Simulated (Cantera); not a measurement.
What does this Cantera script print?

```python
import numpy as np
import cantera as ct

gas_names = """
    O2 H2O
""".split()
cond_names = """
    Cu(cr) CuO(s) CuO2H2(s) Cu2O(s)
""".split()


# ... load() reads the species with a 1 bar reference pressure and builds the phases ...
species = {s.name: s for s in load("nasa_gas.yaml", gas_names) + load("nasa_condensed.yaml", cond_names)}
T = 1025
g = {n: (s.thermo.h(T) - T * s.thermo.s(T)) / (ct.gas_constant * T * np.log(10)) for n, s in species.items()}
valid = cond_names  # the entries whose range holds T


def stable(la, lb):
    # potentials (over RT ln 10) of the two non-metals from log10 p(O2) and log10 p(H2O) in bar
    mu = {}
    mu["O"] = (g["O2"] + la) / 2
    mu["H"] = (g["H2O"] + lb - 1 * mu["O"]) / 2
    cost = {}
    for n in valid:
        c = species[n].composition
        cost[n] = (g[n] - sum(c.get(e, 0) * m for e, m in mu.items())) / c["Cu"]
    return min(cost, key=cost.get)


results = []
for lb in [0, -1.4, -2.7, -4.1, -5.4, -6.8, -8.1, -9.5, -10.9, -12.2, -13.6, -14.9, -16.3, -17.6, -19]:
    row = [stable(la, lb) for la in [-33, -30.4, -27.8, -25.2, -22.5, -19.9, -17.3, -14.7, -12.1, -9.5, -6.8, -4.2, -1.6, 1]]
    results.append(row)
    print(f"{lb:6.1f}  " + " ".join(f"{valid.index(n):x}" for n in row))
print("key: " + ", ".join(f"{i:x} {n}" for i, n in enumerate(valid)))
```

Result:

```
   0.0  0 0 0 0 0 0 0 0 0 3 3 3 1 1
  -1.4  0 0 0 0 0 0 0 0 0 3 3 3 1 1
  -2.7  0 0 0 0 0 0 0 0 0 3 3 3 1 1
  -4.1  0 0 0 0 0 0 0 0 0 3 3 3 1 1
  -5.4  0 0 0 0 0 0 0 0 0 3 3 3 1 1
  -6.8  0 0 0 0 0 0 0 0 0 3 3 3 1 1
  -8.1  0 0 0 0 0 0 0 0 0 3 3 3 1 1
  -9.5  0 0 0 0 0 0 0 0 0 3 3 3 1 1
 -10.9  0 0 0 0 0 0 0 0 0 3 3 3 1 1
 -12.2  0 0 0 0 0 0 0 0 0 3 3 3 1 1
 -13.6  0 0 0 0 0 0 0 0 0 3 3 3 1 1
 -14.9  0 0 0 0 0 0 0 0 0 3 3 3 1 1
 -16.3  0 0 0 0 0 0 0 0 0 3 3 3 1 1
 -17.6  0 0 0 0 0 0 0 0 0 3 3 3 1 1
 -19.0  0 0 0 0 0 0 0 0 0 3 3 3 1 1
key: 0 Cu(cr), 1 CuO(s), 2 CuO2H2(s), 3 Cu2O(s)
```

Source: NASA polynomial tables (part measured, part estimated), evaluated in Cantera. Part of the grid cannot be reached: there another gas would pass 10 bar, or a non-metal would condense.
